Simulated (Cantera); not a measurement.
Cantera with NASA thermochemical tables; ideal gases at 1 bar, condensed phases pure. Values are per mole of reaction as written; species without (g) are pure solids or liquids, kept so even where they would boil at 1 bar.

2 N(g) + 3 Sr + 8 HCl(g) → 2 NH₄Cl + 3 SrCl₂

```
T (K)  ΔH° (kJ)  ΔS° (J/K)  ΔG° (kJ)  log10 K
-----  --------  ---------  --------  -------
300     -3322.5    -1432.1   -2892.9   503.68
448     -3311.5    -1403.2   -2682.9   312.81
498         [?]        [?]       [?]      [?]
548         [?]        [?]       [?]      [?]
598     -3292.8    -1365.2   -2476.4   216.31
648     -3288.1    -1357.7   -2408.3   194.13
698     -3282.8    -1349.7   -2340.7   175.16
748     -3276.8    -1341.4   -2273.4   158.75
```

What belongs in the gaps?


- 498, ΔH° (kJ): -3300.3
- 498, ΔS° (J/K): -1378.8
- 498, ΔG° (kJ): -2613.7
- 498, log10 K: 274.14
- 548, ΔH° (kJ): -3296.9
- 548, ΔS° (J/K): -1372.3
- 548, ΔG° (kJ): -2544.9
- 548, log10 K: 242.57
